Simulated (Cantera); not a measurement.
Cantera with NASA thermochemical tables; ideal gases at 1 bar, condensed phases pure. Values are per mole of reaction as written; species without (g) are pure solids or liquids, kept so even where they would boil at 1 bar. NbO: taken at fixed stoichiometry.

Task: Between 300 and 2748 K, where is each reaction favourable under standard conditions?
- 4 NbO + 2 NO2(g) ⇌ 4 NbO2(g) + N2(g)

Result: 
- 4 NbO + 2 NO2(g) ⇌ 4 NbO2(g) + N2(g): ΔG° is 625 kJ at 300 K and -621 kJ at 2748 K; it changes sign between 1348 and 1548 K. ΔH° is 288 kJ and ΔS° 331 J/K at 2748 K.
